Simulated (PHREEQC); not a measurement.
PHREEQC input (ion-association model, wateq4f.dat):

```
SOLUTION_SPECIES
  PO4-3 + 3H+ = H3PO4  # constants of phreeqc.dat
    -log_k 21.721
    -delta_h -10.1 kJ
SOLUTION 1
  temp 20
  units mol/kgw
  pH 7 charge
  P 0.069
  Na 0.069
  F 0.00012
  Si 2.9e-06
END
```

Output (species under 1e-12 mol/kgw left out):

```
Initial solution 1.

-----------------------------Solution composition------------------------------

	Elements           Molality       Moles

	F                 1.200e-04   1.200e-04
	Na                6.900e-02   6.900e-02
	P                 6.900e-02   6.900e-02
	Si                2.900e-06   2.900e-06

----------------------------Description of solution----------------------------

                                       pH  =   4.419      Charge balance
                                       pe  =   4.000
                        Activity of water  =   0.998
                 Ionic strength (mol/kgw)  =   6.924e-02
                       Mass of water (kg)  =   1.000e+00
                 Total alkalinity (eq/kg)  =  -1.200e-04
                       Temperature (°C)  =  20.00
                  Electrical balance (eq)  =  -2.763e-16
 Percent error, 100*(Cat-|An|)/(Cat+|An|)  =  -0.00
                               Iterations  =  10
                                  Total H  = 1.111506e+02
                                  Total O  = 5.578223e+01

----------------------------Distribution of species----------------------------

                                               Log       Log       Log    mole V
   Species          Molality    Activity  Molality  Activity     Gamma  cm³/mol

   H+              4.531e-05   3.813e-05    -4.344    -4.419    -0.075      0.00
   OH-             2.248e-10   1.776e-10    -9.648    -9.750    -0.102     (0)
   H2O             5.551e+01   9.977e-01     1.744    -0.001     0.000     18.05
F             1.200e-04
   F-              1.126e-04   8.899e-05    -3.948    -4.051    -0.102     (0)
   HF              4.582e-06   4.655e-06    -5.339    -5.332     0.007     (0)
   NaF             2.802e-06   2.847e-06    -5.553    -5.546     0.007     (0)
   HF2-            1.929e-09   1.524e-09    -8.715    -8.817    -0.102     (0)
   H2F2            6.642e-11   6.748e-11   -10.178   -10.171     0.007     (0)
Na            6.900e-02
   Na+             6.899e-02   5.559e-02    -1.161    -1.255    -0.094     (0)
   NaHPO4-         1.175e-05   9.533e-06    -4.930    -5.021    -0.091     (0)
   NaF             2.802e-06   2.847e-06    -5.553    -5.546     0.007     (0)
P             6.900e-02
   H2PO4-          6.849e-02   5.557e-02    -1.164    -1.255    -0.091     (0)
   H3PO4           2.890e-04   2.936e-04    -3.539    -3.532     0.007     (0)
   HPO4-2          2.071e-04   8.795e-05    -3.684    -4.056    -0.372     (0)
   NaHPO4-         1.175e-05   9.533e-06    -4.930    -5.021    -0.091     (0)
   PO4-3           6.453e-12   9.394e-13   -11.190   -12.027    -0.837     (0)
Si            2.900e-06
   H4SiO4          2.900e-06   2.947e-06    -5.538    -5.531     0.007     (0)
   H3SiO4-         1.196e-11   9.521e-12   -10.922   -11.021    -0.099     (0)

------------------------------Saturation indices-------------------------------

  Phase               SI** log IAP   log K(293 K,   1 atm)

  Chalcedony       -1.92     -5.53   -3.61  SiO2
  Cristobalite     -1.87     -5.53   -3.66  SiO2
  H2(g)           -16.84    -19.97   -3.13  H2
  H2O(g)           -1.64     -0.00    1.64  H2O
  O2(g)           -51.24    -54.09   -2.85  O2
  Quartz           -1.47     -5.53   -4.06  SiO2
  Silicagel        -2.46     -5.53   -3.07  SiO2
  SiO2(a)          -2.78     -5.53   -2.75  SiO2

**For a gas, SI = log10(fugacity). Fugacity = pressure * phi / 1 atm.
  For ideal gases, phi = 1.
```

Precipitation was switched off in this run. Complexes and solids missing from the database can't appear. H3PO4, which wateq4f.dat lacks, is added to it with the constant of phreeqc.dat. SiF6-2 is the database's only silicon fluoride. Rows of some solids may be left out of the saturation table. The pe isn't typed and stays at its default of 4, so the indices of metals, sulfur and redox gases mean little.
